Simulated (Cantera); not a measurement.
Input (Python, Cantera) and output of one run.

```python
import numpy as np
import cantera as ct

gas_names = """
    C CCL CCL2 CCL3 CCL4 CH CHCL CHCL3 CH2 CH2CL2 CH3 CH3CL CH4 C2 C2CL2 C2CL4 C2CL6 C2H C2HCL
    C2H2,acetylene C2H2,vinylidene C2H3,vinyl C2H4 C2H5 C2H6 C3 C3H3,propargyl C3H4,allene C3H4,propyne
    C3H4,cyclo- C3H5,allyl C3H6,propylene C3H6,cyclo- C3H7,n-propyl C3H7,i-propyl C3H8 C4 C4H2
    C4H4,1,3-cyclo- C4H6,butadiene C4H6,2-butyne C4H6,cyclo- C4H8,1-butene C4H8,cis2-buten
    C4H8,tr2-butene C4H8,isobutene C4H8,cyclo- C4H9,n-butyl C4H9,i-butyl C4H9,s-butyl C4H9,t-butyl
    C4H10,isobutane C4H10,n-butane C5 C5H6,1,3cyclo- C5H8,cyclo- C5H10,1-pentene C5H10,cyclo-
    C5H11,pentyl C5H11,t-pentyl C5H12,n-pentane C5H12,i-pentane CH3C(CH3)2CH3 C6H2 C6H5,phenyl C6H6
    C6H10,cyclo- C6H12,1-hexene C6H12,cyclo- C6H13,n-hexyl C7H7,benzyl C7H8 C7H14,1-heptene
    C7H15,n-heptyl C7H16,n-heptane C8H8,styrene C8H10,ethylbenz C8H16,1-octene C8H17,n-octyl
    C8H18,isooctane C8H18,n-octane C9H19,n-nonyl C10H8,naphthale C10H21,n-decyl C12H9,o-bipheny
    C12H10,bipheny CL CL2 H HCL H2 Si SiC SiC2 SiC4H12 SiCL SiCL2 SiCL3 SiCL4 SiH SiHCL3 SiH2 SiH2CL2
    SiH3 SiH3CL SiH4 Si2 Si2C Si3
""".split()
cond_names = """
    C(gr) C6H6(L) C7H8(L) C8H18(L),n-octa Si(cr) Si(L) SiC(b)
""".split()


def load(file, names, dense=False):
    # The tables refer to 1 bar. Condensed volumes are neglected.
    table = {s.name: s for s in ct.Species.list_from_file(file)}
    out = []
    for n in names:
        d = dict(table[n].input_data)
        d["thermo"] = dict(d["thermo"], **{"reference-pressure": 1e5})
        if dense:
            d["equation-of-state"] = {"model": "constant-volume", "density": "1e6 g/cm^3"}
        out.append(ct.Species.from_dict(d))
    return out


gas = ct.Solution(thermo="ideal-gas", species=load("nasa_gas.yaml", gas_names))
cond = {s.name: ct.Solution(thermo="fixed-stoichiometry", species=[s], name=s.name)
        for s in load("nasa_condensed.yaml", cond_names, dense=True)}
atoms = {
    'CCl4': {'C': 1, 'CL': 4},
    'Si': {'Si': 1},
    'H2': {'H': 2},
}
top_T = {'C(gr)': 4500, 'SiC(b)': 3050}  # K; cautious upper limits of use, not melting points


def equilibrate(T, P, feed):
    n = {}
    for name, mol in feed.items():
        for a, k in atoms[name].items():
            n[a] = n.get(a, 0.0) + k * mol
    gas.TPX = T, P, n
    mass = sum(n.values()) * gas.mean_molecular_weight
    gas.equilibrate("TP")
    valid = [c for c in cond.values() if c.min_temp <= T <= top_T.get(c.name, c.max_temp)]
    mix = ct.Mixture([(gas, mass / gas.mean_molecular_weight)] + [(c, 0.0) for c in valid])
    mix.T, mix.P = T, P
    mix.equilibrate("TP", solver="vcs", rtol=1e-11, max_steps=5000)
    return mix


results = []
feed = {'CCl4': 1, 'Si': 1.1, 'H2': 3.4}  # mol
T = 3198.15  # K
P = 9300  # Pa
mix = equilibrate(T, P, feed)
results.append((T, P, feed, dict(zip(mix.species_names, mix.species_moles))))
print(gas.report(threshold=1e-06))
for i in range(1, mix.n_phases):
    print(f"{mix.phase(i).name:16s} {mix.phase_moles(i):12.5e} mol")
```

Result:

```
       temperature   3198.2 K
          pressure   9300 Pa
           density   0.0072575 kg/m^3
  mean mol. weight   20.751 kg/kmol
   phase of matter   gas

                          1 kg             1 kmol
                     ---------------   ---------------
          enthalpy        1.1164e+07        2.3166e+08  J
   internal energy        9.8826e+06        2.0507e+08  J
           entropy             12004         2.491e+05  J/K
    Gibbs function       -2.7228e+07         -5.65e+08  J
 heat capacity c_p            1361.6             28254  J/K
 heat capacity c_v            960.91             19940  J/K

                      mass frac. Y      mole frac. X     chem. pot. / RT
                     ---------------   ---------------   ---------------
                 C         0.0011591         0.0020026           -4.3243
               CCL        6.5038e-05        2.8436e-05            -27.25
                CH        4.4589e-05        7.1071e-05           -17.095
              CHCL        6.4504e-06        2.7616e-06           -40.021
               CH2        9.5042e-06         1.406e-05           -29.865
               CH3        1.6299e-06        2.2496e-06           -42.636
                C2         0.0011661         0.0010073           -8.6487
             C2CL2        5.0055e-06        1.0942e-06           -54.501
               C2H         0.0036596          0.003034           -21.419
             C2HCL        0.00051241        0.00017581           -44.345
    C2H2,acetylene         0.0065228         0.0051983            -34.19
   C2H2,vinylidene        3.1517e-05        2.5117e-05            -34.19
                C3          0.010392         0.0059846           -12.973
                C4        5.0097e-05        2.1638e-05           -17.297
              C4H2        0.00021983        9.1126e-05           -42.839
                C5        0.00021926        7.5761e-05           -21.622
              C6H2        6.0812e-06        1.7034e-06           -51.487
                CL           0.45426            0.2659           -22.926
               CL2        0.00012961        3.7935e-05           -45.852
                 H           0.01567           0.32258           -12.771
               HCL            0.2663           0.15157           -35.697
                H2          0.012027            0.1238           -25.541
                Si          0.096336          0.071179           -12.071
               SiC        0.00061464        0.00031809           -16.395
              SiC2          0.084766          0.033757            -20.72
              SiCL          0.022373         0.0073072           -34.997
             SiCL2          0.019581         0.0041049           -57.923
             SiCL3         6.153e-05        9.4976e-06           -80.849
               SiH         0.0012242         0.0008732           -24.842
              SiH2        3.0757e-05        2.1203e-05           -37.612
               Si2        0.00026843        9.9166e-05           -24.142
              Si2C         0.0022835        0.00069498           -28.466
     [  +77 minor]         3.528e-06        1.1612e-06

C(gr)             0.00000e+00 mol
Si(L)             0.00000e+00 mol
```

These are equilibrium values from Cantera (NASA tables, ideal gas, pure condensed phases), not measurements of a reactor. The tables' values for SiCl, CCl are old estimates; treat these amounts as uncertain. Gases not in the tables: Si2H6 and higher silanes.
